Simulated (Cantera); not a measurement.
Standard-state values (1 bar) from the NASA 1993 polynomials, evaluated with Cantera. Values are per mole of reaction as written; species without (g) are pure solids or liquids, kept so even where they would boil at 1 bar.

Between 750 and 850 K, where is each reaction favourable under standard conditions?
- O2(g) + 8 Ti3O5 = 6 Ti4O7


- O2(g) + 8 Ti3O5 = 6 Ti4O7: ΔG° is -646 kJ at 750 K and -620 kJ at 850 K; it stays negative (K > 1). ΔH° is -836 kJ and ΔS° -254 J/K at 850 K.
